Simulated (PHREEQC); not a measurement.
Consider water at 20 °C with 0.19 mol/kgw Al(NO3)3 and 0.0094 mol/kgw NaF. Closed to the air; pH follows from the charge balance.

Computed with PHREEQC (ion-association model, phreeqc.dat).

**Question.** Give the saturation index SI = log(IAP/K) of Al(OH)3(a) (Al(OH)3), Gibbsite (Al(OH)3), before anything precipitates. Which could form?

**Answer.** Al(OH)3(a) -3.39; Gibbsite -0.65. All of them are undersaturated. (pH 3.22.)

The ionic strength is past about 0.7 mol/kgw, beyond the range of this activity model, so the values are rough. Fluoro complexes past AlF4- and FeF3 are missing from the database.
